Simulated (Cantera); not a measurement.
Equilibrium for carbon deposition, reforming and gasification: C2H4 + O2 + N2

Feed: 1 mol C2H4, 0.024 mol O2, 6.3 mol N2, at 10.0 mbar.

Cantera equilibrium calculation (NASA polynomials, part measured and part estimated; ideal gas, pure solids and liquids). Candidate condensed phases: C, C6H6, C7H8, C8H18, H2O; 169 gas species. Ions and electrons are included (thermal ionisation). The numbers say what is thermodynamically allowed, not how fast it happens.

```csv
T (K),x N2,x H,x H2,x N,x C,x CN,x C3,x HCN,n C(graphite)
2000,0.748,0.00782,0.231,7.81e-9,3.04e-9,4.89e-6,2.77e-9,0.00614,1.89
2250,0.734,0.0341,0.210,1.91e-7,3.64e-7,8.76e-5,6.50e-7,0.0139,1.81
2500,0.702,0.101,0.162,2.45e-6,1.66e-5,0.000864,4.97e-5,0.0239,1.67
2750,0.653,0.206,0.0904,1.94e-5,0.000378,0.00549,0.00169,0.0303,1.45
3000,0.578,0.282,0.0320,0.000106,0.00507,0.0248,0.0312,0.0272,0.117
3250,0.547,0.329,0.0105,0.000456,0.0196,0.0390,0.0289,0.00968,0
3500,0.524,0.338,0.00328,0.00160,0.0515,0.0478,0.0152,0.00299,0
3750,0.507,0.334,0.00111,0.00478,0.0918,0.0441,0.00399,0.000807,0
4000,0.498,0.329,0.000426,0.0125,0.119,0.0323,0.000591,0.000200,0
4250,0.486,0.324,0.000182,0.0292,0.133,0.0218,7.65e-5,5.18e-5,0
4500,0.463,0.318,8.44e-5,0.0612,0.139,0.0144,1.06e-5,1.45e-5,0
4750,0.422,0.308,4.12e-5,0.116,0.140,0.00938,1.64e-6,4.30e-6,0
5000,0.360,0.294,2.08e-5,0.199,0.137,0.00598,2.79e-7,1.32e-6,0
```
x: gas mole fraction; n: condensed amount in mol.

From 2000 K to 3000 K the condensed part is C(graphite). From 3250 K to 5000 K nothing is condensed. The main C-bearing gas is HCN at 2000 K and C at 5000 K.
